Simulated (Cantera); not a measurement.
A perfectly stirred reactor is fed with C2H4 : O2 : N2 = 0.027 : 0.023 : 1 (molar parts), equivalence ratio 3.5, at 6.20 bar; it is held at 1600 K, and followed from long to short residence time.

Computed with Cantera and GRI-Mech 3.0 (53 species, 325 reactions). GRI-Mech 3.0 was tuned for natural gas; its chemistry of ethylene as a main component is partial and can be far from experiment. The temperature is held fixed by assumption; the heat of reaction is taken as removed at once.

Question: What does this change do: N2 1 to 0.19 parts?

Answer: 
```tsv
quantity	before	after
x(C2H4) at τ = 0.500 s	0.000223	0.00235
x(O2) at τ = 0.500 s	0.000140	0.000237
x(C2H) at τ = 0.500 s	9.36e-9	1.25e-8
x(CO) at τ = 0.500 s	0.0209	0.0938
x(CO2) at τ = 0.500 s	0.00416	0.0158
x(C2H4) at τ = 62.0 ms	0.000426	0.00304
x(O2) at τ = 62.0 ms	0.000494	0.000964
x(C2H) at τ = 62.0 ms	2.32e-8	2.75e-8
x(CO) at τ = 62.0 ms	0.0194	0.0863
x(CO2) at τ = 62.0 ms	0.00389	0.0165
```
